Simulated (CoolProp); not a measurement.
The fluid at 352.12 K and 0.449 MPa (stagnation) flows isentropically through a choked orifice. The same conditions are run with several fluids, on thermodynamics alone (safety and materials aside).

The numbers come from the reference Helmholtz-energy equation of state of each fluid (trans-2-butene: Lemmon 2005; R410A: Lemmon 2003; CF3OCH3 (HFE-143m): Akasaka 2012; C3F8 (R218): Lemmon 2006; isobutene: Lemmon 2005) in CoolProp. Blends and air are pseudo-pure fits.

```json
[
 {"fluid": "trans-2-butene", "throat to inlet pressure ratio": "0.593", "mass flux (kg/(m² s))": "1260", "throat temperature (K)": "335.0"},
 {"fluid": "R410A", "throat to inlet pressure ratio": "0.575", "mass flux (kg/(m² s))": "(withheld)", "throat temperature (K)": "326.5"},
 {"fluid": "CF3OCH3 (HFE-143m)", "throat to inlet pressure ratio": "(withheld)", "mass flux (kg/(m² s))": "(withheld)", "throat temperature (K)": "335.7"},
 {"fluid": "C3F8 (R218)", "throat to inlet pressure ratio": "0.600", "mass flux (kg/(m² s))": "2260", "throat temperature (K)": "342.1"},
 {"fluid": "isobutene", "throat to inlet pressure ratio": "0.593", "mass flux (kg/(m² s))": "1260", "throat temperature (K)": "335.5"}
]
```

Question: Some entries are withheld; supply them.

Answer: 
- R410A, mass flux (kg/(m² s)): 1450
- CF3OCH3 (HFE-143m), throat to inlet pressure ratio: 0.592
- CF3OCH3 (HFE-143m), mass flux (kg/(m² s)): 1680
